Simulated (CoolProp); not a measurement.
A single-stage vapour-compression cycle with the fluid: evaporating at 236.15 K (dew point), condensing at 278.15 K (bubble point), superheat 8 K, subcooling 8 K, compressor efficiency 0.85, no pressure losses. The same conditions are run with several fluids, on thermodynamics alone (safety and materials aside).

Computed with CoolProp (reference Helmholtz-energy equation of state of each fluid (R410A: Lemmon 2003; ammonia: Gao 2020; propylene: Lemmon 2013; n-butane: Bücker 2006; R142b: Lemmon 2006; R1123: Akasaka 2020)). Blends and air are pseudo-pure fits.

```tsv
fluid	cooling COP	pressure ratio	discharge temperature (K)	refrigerating effect (kJ/kg)	volumetric capacity (kJ/m³)
R410A	4.12	4.68	320.3	218	1660
ammonia	4.01	6.14	___	___	895
propylene	4.22	4.22	___	359	1250
n-butane	4.36	___	___	352	201
R142b	___	6.21	306.8	___	___
R1123	4.07	4.10	306.3	166	2200
```

### Question
Complete the blanks.

### Answer

- ammonia, discharge temperature (K): 391.1
- ammonia, refrigerating effect (kJ/kg): 1240
- propylene, discharge temperature (K): 309.9
- n-butane, pressure ratio: 6.30
- n-butane, discharge temperature (K): 297.8
- R142b, cooling COP: 4.33
- R142b, refrigerating effect (kJ/kg): 203
- R142b, volumetric capacity (kJ/m³): 285
